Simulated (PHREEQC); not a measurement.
Part of a PHREEQC output (ion-association model, phreeqc.dat) (species under 1e-09 mol/kgw left out):

```
Initial solution 1.

-----------------------------Solution composition------------------------------

	Elements           Molality       Moles

	Cl                5.220e-02   5.220e-02
	Fe(2)             1.000e-01   1.000e-01
	S(6)              1.000e-01   1.000e-01
	Zn                1.600e-03   1.600e-03

----------------------------Description of solution----------------------------

                                       pH  =   1.779      Charge balance
                                       pe  =   4.000
    Specific Conductance (µS/cm,  25°C)  = 17239
                        Density (g/cm³)  =   1.01236
                               Volume (L)  =   1.00478
                        Activity of water  =   0.996
                 Ionic strength (mol/kgw)  =   2.523e-01
                       Mass of water (kg)  =   1.000e+00
                 Total alkalinity (eq/kg)  =  -4.900e-02
                       Temperature (°C)  =  25.00
                  Electrical balance (eq)  =   1.553e-18
 Percent error, 100*(Cat-|An|)/(Cat+|An|)  =   0.00
                               Iterations  =   9
                                  Total H  = 1.110614e+02
                                  Total O  = 5.590622e+01

----------------------------Distribution of species----------------------------

                                               Log       Log       Log    mole V
   Species          Molality    Activity  Molality  Activity     Gamma  cm³/mol

   H+              2.111e-02   1.665e-02    -1.675    -1.779    -0.103      0.00
   H2O             5.551e+01   9.960e-01     1.744    -0.002     0.000     18.07
Cl            5.220e-02
   Cl-             5.092e-02   3.556e-02    -1.293    -1.449    -0.156     18.51
   FeCl+           1.242e-03   9.166e-04    -2.906    -3.038    -0.132     (0)
   ZnCl+           3.226e-05   2.261e-05    -4.491    -4.646    -0.154    -14.54
   ZnCl2           7.946e-07   8.421e-07    -6.100    -6.075     0.025    102.03
   ZnCl3-          4.794e-08   3.360e-08    -7.319    -7.474    -0.154     15.47
   ZnCl4-2         2.182e-09   5.989e-10    -8.661    -9.223    -0.562    147.76
Fe(2)         1.000e-01
   Fe+2            6.112e-02   1.867e-02    -1.214    -1.729    -0.515    -21.16
   FeSO4           3.253e-02   3.447e-02    -1.488    -1.463     0.025     18.97
   FeHSO4+         5.113e-03   3.773e-03    -2.291    -2.423    -0.132     (0)
   FeCl+           1.242e-03   9.166e-04    -2.906    -3.038    -0.132     (0)
S(6)          1.000e-01
   SO4-2           3.871e-02   1.038e-02    -1.412    -1.984    -0.572     16.29
   FeSO4           3.253e-02   3.447e-02    -1.488    -1.463     0.025     18.97
   HSO4-           2.277e-02   1.681e-02    -1.643    -1.774    -0.132     40.70
   FeHSO4+         5.113e-03   3.773e-03    -2.291    -2.423    -0.132     (0)
   ZnSO4           5.426e-04   5.750e-04    -3.266    -3.240     0.025     21.71
   Zn(SO4)2-2      1.636e-04   4.852e-05    -3.786    -4.314    -0.528     -9.49
Zn            1.600e-03
   Zn+2            8.608e-04   2.363e-04    -3.065    -3.627    -0.562    -24.42
   ZnSO4           5.426e-04   5.750e-04    -3.266    -3.240     0.025     21.71
   Zn(SO4)2-2      1.636e-04   4.852e-05    -3.786    -4.314    -0.528     -9.49
   ZnCl+           3.226e-05   2.261e-05    -4.491    -4.646    -0.154    -14.54
   ZnCl2           7.946e-07   8.421e-07    -6.100    -6.075     0.025    102.03
   ZnCl3-          4.794e-08   3.360e-08    -7.319    -7.474    -0.154     15.47
   ZnCl4-2         2.182e-09   5.989e-10    -8.661    -9.223    -0.562    147.76

------------------------------Saturation indices-------------------------------

  Phase               SI** log IAP   log K(298 K,   1 atm)

  H2(g)           -11.61    -14.71   -3.10  H2
  H2O(g)           -1.50     -0.00    1.50  H2O
  Melanterite      -1.52     -3.72   -2.21  FeSO4:7H2O
  O2(g)           -60.08    -62.97   -2.89  O2
  Zn(OH)2(e)      -11.57     -0.07   11.50  Zn(OH)2

**For a gas, SI = log10(fugacity). Fugacity = pressure * phi / 1 atm.
  For ideal gases, phi = 1.
```

### Question
What share of the Zn does its main species hold, and what mean charge does dissolved Zn carry?

### Answer
Zn+2 holds 54 % of the Zn; over all its species the charge per Zn is 0.89.

No solid was allowed to form. Rows of some solids may be left out of the saturation table. The pe isn't typed and stays at its default of 4, so the indices of metals, sulfur and redox gases mean little. The printed conductance leaves out ions that have no diffusion coefficient in the database.
